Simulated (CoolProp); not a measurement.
A simple Rankine cycle with CF3OCH3 (HFE-143m): condensing at 307.15 K, boiler at 2.29 MPa, turbine inlet 369.7 K, turbine efficiency 0.75, pump efficiency 0.7, no recuperator. Each further row changes one setting.

Model: reference Helmholtz-energy equation of state, Akasaka 2012, in CoolProp.

```csv
case,thermal efficiency (%),net work (kJ/kg),heat in (kJ/kg),turbine exit temperature (K),volume ratio over the turbine
as stated,8.0,___,211,328.7,___
turbine inlet 389.7 K,8.1,19.3,239,___,3.29
condensing temperature 299.15 K,9.2,___,223,322.2,___
boiler pressure 1.6 MPa,___,13.2,___,344.9,2.24
turbine efficiency 0.65,6.8,14.3,211,331.0,3.49
```

Question: What belongs in the gaps?

Answer: 
- as stated, net work (kJ/kg): 16.8
- as stated, volume ratio over the turbine: 3.45
- turbine inlet 389.7 K, turbine exit temperature (K): 351.7
- condensing temperature 299.15 K, net work (kJ/kg): 20.5
- condensing temperature 299.15 K, volume ratio over the turbine: 4.35
- boiler pressure 1.6 MPa, thermal efficiency (%): 5.9
- boiler pressure 1.6 MPa, heat in (kJ/kg): 225
